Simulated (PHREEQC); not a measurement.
Brackish or sea water: speciation

Model water analysis in mg/kgw, 25 °C, pH 7.07:

| constituent | mg/kgw |
|---|---|
| Na | 6870 |
| K | 2730 |
| Ca | 3.65 |
| Mg | 1830 |
| Cl | 17800 |
| S(6) as SO4 | 1850 |
| Alkalinity as HCO3 | 1150 |
| Br | 441 |
| Ba | 2.75 |

Cl is adjusted to close the charge balance.
Valence states are taken as typed.

Equilibrium calculation in PHREEQC: Pitzer model, pitzer.dat.

| Quantity | Value |
|---|---|
| ionic strength | 0.614 mol/kgw |
| activity of water | 0.985 |
| specific conductance | 44000 µS/cm |
| density | 1.019 g/cm³ |
| osmotic coefficient | 0.897 |

```tsv
species	molality	activity	log γ
Cl-	0.457	0.290	-0.197
Na+	0.299	0.212	-0.149
Mg+2	0.0752	0.0188	-0.601
K+	0.0698	0.0463	-0.178
SO4-2	0.0193	0.00179	-1.030
HCO3-	0.0185	0.0112	-0.218
Br-	0.00552	0.00362	-0.183
CO2	0.00195	0.00213	0.036
```

No solid was allowed to form. Examples of supersaturated solids here: Barite, Magnesite (slow to form). Others may be too. Species that the database lacks are ignored.
